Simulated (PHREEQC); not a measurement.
Dissolve 0.017 mol CaCl2, 0.026 mol KNO3, 0.00017 mol Al(NO3)3 and 0.037 mol NaOH per kg of water at 25 °C. Closed to the air; pH follows from the charge balance.

Model: ion-association model, wateq4f.dat, run in PHREEQC.

Give the saturation index SI = log(IAP/K) of Boehmite (AlOOH), Halite (NaCl), before anything precipitates. Which could form?

Boehmite -2.20; Halite -4.71. All of them are undersaturated. (pH 12.40.)
